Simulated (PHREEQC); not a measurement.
Metal-bearing waste water: speciation

Solution (25 °C): 28 mmol/kgw ZnSO4, 38 mmol/kgw CaCl2, 110 mmol/kgw HCl and 22 mmol/kgw Na2SO4. Closed to the air; pH follows from the charge balance.

The numbers come from PHREEQC with the ion-association model, wateq4f.dat.

Problem. Give the saturation index SI = log(IAP/K) of Gypsum (CaSO4:2H2O), Mirabilite (Na2SO4:10H2O), Goslarite (ZnSO4:7H2O), Halite (NaCl), before anything precipitates. Which could form?

Solution. Gypsum -0.01; Mirabilite -4.46; Goslarite -2.82; Halite -3.99. All of them are undersaturated. (pH 1.20.)
